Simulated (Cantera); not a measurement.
Feed: 1 mol SiC, 0.0041 mol Si, 0.12 mol H2.

These are equilibrium values from Cantera (NASA tables, ideal gas, pure condensed phases), not measurements of a reactor. Candidate condensed phases: C, C6H6, C7H8, C8H18, Si, SiC; 87 gas species. Mutual solubility and eutectic melting of coexisting phases are not modelled. The numbers say what is thermodynamically allowed, not how fast it happens.

Stable condensed phases, one row left out:

```
T in K \ P in Pa
               1     7.2      52     370    2700   19000  140000 1000000
   2723        A       A       B       B       C       D       E       E
   2623        A       B       B       B       C       D       E       E
   2523        B       B       B       C       C       D       E       E
   2423        B       B       B       C       D       E       E       E
   2323        B       B       C       C       D       E       E       E
   2123        B       C       D       D       E       E       E       E
   2023        C       C       D       E       E       E       E       E
   1923        C       D       D       E       E       E       E       E
   1823        D       D       E       E       E       E       E       E
   1723        D       E       E       E       E       E       E       E
```

A: gas only; B: C; C: C + SiC; D: SiC; E: Si + SiC.

Question: Give the row for 2223 K.

Answer: 1: C; 7.2: C; 52: C + SiC; 370: SiC; 2700: Si + SiC; 19000: Si + SiC; 140000: Si + SiC; 1000000: Si + SiC.
